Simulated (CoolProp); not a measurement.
A single-stage vapour-compression cycle with the fluid: evaporating at 320.15 K (dew point), condensing at 352.15 K (bubble point), superheat 8 K, subcooling 0 K, compressor efficiency 0.85, no pressure losses. The same conditions are run with several fluids, on thermodynamics alone (safety and materials aside).

Computed with CoolProp (reference Helmholtz-energy equation of state of each fluid (R123: Younglove 1994; isobutane: Bücker 2006; acetone: Lemmon 2006; R152A: Outcalt 1996; benzene: Thol 2012; vinyl chloride: Thol 2022)).

Rank R123, isobutane, acetone, R152A, benzene, vinyl chloride by cooling COP, highest first.

benzene (7.82), acetone (7.76), R123 (7.43), vinyl chloride (7.30), isobutane (6.79), R152A (6.63)

```csv
fluid,pressure ratio,discharge temperature (K),refrigerating effect (kJ/kg),volumetric capacity (kJ/m³)
R123,2.46,358.6,133,1540
isobutane,2.07,356.7,231,3620
acetone,2.85,372.4,451,734
R152A,2.10,369.6,195,6330
benzene,3.04,367.6,368,344
vinyl chloride,2.10,374.9,257,4770
```
